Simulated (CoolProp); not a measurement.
The fluid at 298.15 K and 12.6 MPa is throttled through a valve to 4.79 MPa with no heat exchange. The same conditions are run with several fluids, on thermodynamics alone (safety and materials aside).

Model: reference Helmholtz-energy equation of state of each fluid (o-xylene: Zhou 2012; n-nonane: Lemmon 2006; R1234yf: Lemmon 2022; propane: Lemmon 2009; dimethyl carbonate: Zhou 2011), in CoolProp.

Question: Rank o-xylene, n-nonane, R1234yf, propane, dimethyl carbonate by temperature change (K), highest first.

Answer: o-xylene (+3.6), n-nonane (+3.4), dimethyl carbonate (+2.6), propane (+1.4), R1234yf (+1.1)

| fluid | final density (kg/m³) |
|---|---|
| o-xylene | 876 |
| n-nonane | 715 |
| R1234yf | 1120 |
| propane | 501 |
| dimethyl carbonate | 1060 |
